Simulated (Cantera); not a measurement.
Feed: 1 mol CF₄, at 2848.15 K and 13300 Pa.

Cantera equilibrium calculation (NASA polynomials, part measured and part estimated; ideal gas, pure solids and liquids). Candidate condensed phases: C; 13 gas species. Gases not in the tables: C₂F₆ and larger saturated fluorocarbons. Rates play no part.

Base state: F 0.661, CF₂ 0.295, CF 0.0209, CF₄ 0.0143, CF₃ 0.00848, C₂F₂ 4.00e-5, C 3.16e-5, C₃ 2.34e-5 (mole fractions); condensed: gas only.

What changes in the equilibrium state with this change: CF₄ replaced by CH₃F?


```csv
species,before,after
HF,0,0.458
H₂,0,0.365
H,0,0.160
F,0.661,0.000930
CF₄,0.0143,<1e-9
C₂H₂ (acetylene),0,0.0143
CF₂,0.295,1.53e-6
CF,0.0209,7.71e-5
CF₃,0.00848,<1e-9
C₂H,0,0.000853
C₄H₂,0,0.000232
C₂F₂,4.00e-5,<1e-9
"C(graphite), mol",0,0.928
```
Further candidate phases: C₆H₆, C₇H₈, C₈H₁₈.

What changes in the equilibrium state with this change: temperature from 2848.15 K to 1350 K?


```
species   before    after
-------  -------  -------
CF₄       0.0143    1.000
F          0.661  2.43e-6
CF₃      0.00848  1.50e-6
CF₂        0.295  4.64e-7
CF        0.0209    <1e-9
C₂F₂     4.00e-5    <1e-9
C        3.16e-5    <1e-9
C₃       2.34e-5    <1e-9
F₂       1.30e-5    <1e-9
```

What changes in the equilibrium state with this change: pressure from 13300 Pa to 28.0 Pa?


```json
[
 {"species": "F", "before": "0.661", "after": "0.874"},
 {"species": "C₃", "before": "2.34e-5", "after": "0.0477"},
 {"species": "CF", "before": "0.0209", "after": "0.0448"},
 {"species": "CF₂", "before": "0.295", "after": "0.00175"},
 {"species": "CF₄", "before": "0.0143", "after": "<1e-9"},
 {"species": "C", "before": "3.16e-5", "after": "0.0244"},
 {"species": "CF₃", "before": "0.00848", "after": "1.40e-7"},
 {"species": "C₅", "before": "3.83e-8", "after": "0.000205"},
 {"species": "C₄", "before": "1.91e-8", "after": "6.32e-5"}
]
```
